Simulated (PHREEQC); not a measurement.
PHREEQC input (ion-association model, phreeqc.dat):

```
SOLUTION 1
  temp 25
  units mol/kgw
  pH 7 charge
  N(5) 0.48
  Cu(2) 0.24
  Cl 0.522
  K 0.5
END
```

Output (species under 1e-10 mol/kgw left out):

```
Initial solution 1.

-----------------------------Solution composition------------------------------

	Elements           Molality       Moles

	Cl                5.220e-01   5.220e-01
	Cu(2)             2.400e-01   2.400e-01
	K                 5.000e-01   5.000e-01
	N(5)              4.800e-01   4.800e-01

----------------------------Description of solution----------------------------

                                       pH  =   1.789      Charge balance
                                       pe  =   4.000
    Specific Conductance (µS/cm,  25°C)  = 78194
                        Density (g/cm³)  =   1.05465
                               Volume (L)  =   1.02697
                        Activity of water  =   0.971
                 Ionic strength (mol/kgw)  =   1.136e+00
                       Mass of water (kg)  =   1.000e+00
                 Total alkalinity (eq/kg)  =  -2.200e-02
                       Temperature (°C)  =  25.00
                  Electrical balance (eq)  =   1.884e-12
 Percent error, 100*(Cat-|An|)/(Cat+|An|)  =   0.00
                               Iterations  =   7
                                  Total H  = 1.110344e+02
                                  Total O  = 5.694622e+01

----------------------------Distribution of species----------------------------

                                               Log       Log       Log    mole V
   Species          Molality    Activity  Molality  Activity     Gamma  cm³/mol

   H+              2.200e-02   1.627e-02    -1.658    -1.789    -0.131      0.00
   H2O             5.551e+01   9.709e-01     1.744    -0.013     0.000     18.07
Cl            5.220e-01
   Cl-             4.674e-01   2.816e-01    -0.330    -0.550    -0.220     19.00
   CuCl+           4.794e-02   2.846e-02    -1.319    -1.546    -0.226      2.57
   CuCl2           3.313e-03   4.304e-03    -2.480    -2.366     0.114     31.02
   CuCl3-          7.244e-06   4.300e-06    -5.140    -5.367    -0.226     (0)
   CuCl4-2         3.747e-08   6.069e-09    -7.426    -8.217    -0.791     (0)
Cu(2)         2.400e-01
   Cu+2            1.887e-01   3.755e-02    -0.724    -1.425    -0.701    -25.04
   CuCl+           4.794e-02   2.846e-02    -1.319    -1.546    -0.226      2.57
   CuCl2           3.313e-03   4.304e-03    -2.480    -2.366     0.114     31.02
   CuCl3-          7.244e-06   4.300e-06    -5.140    -5.367    -0.226     (0)
   CuOH+           3.774e-08   2.240e-08    -7.423    -7.650    -0.226     (0)
   CuCl4-2         3.747e-08   6.069e-09    -7.426    -8.217    -0.791     (0)
   Cu2(OH)2+2      4.999e-10   2.196e-10    -9.301    -9.658    -0.357     (0)
K             5.000e-01
   K+              5.000e-01   2.963e-01    -0.301    -0.528    -0.227      9.91
N(5)          4.800e-01
   NO3-            4.800e-01   2.607e-01    -0.319    -0.584    -0.265     30.57

------------------------------Saturation indices-------------------------------

  Phase               SI** log IAP   log K(298 K,   1 atm)

  H2(g)           -11.63    -14.73   -3.10  H2
  H2O(g)           -1.52     -0.01    1.50  H2O
  O2(g)           -60.06    -62.95   -2.89  O2
  Sylvite          -1.98     -1.08    0.90  KCl

**For a gas, SI = log10(fugacity). Fugacity = pressure * phi / 1 atm.
  For ideal gases, phi = 1.
```

No solid was allowed to form. The ionic strength is past about 0.7 mol/kgw, beyond the range of this activity model, so the values are rough. Rows of some solids may be left out of the saturation table. The pe isn't typed and stays at its default of 4, so the indices of metals, sulfur and redox gases mean little. The printed conductance leaves out ions that have no diffusion coefficient in the database.
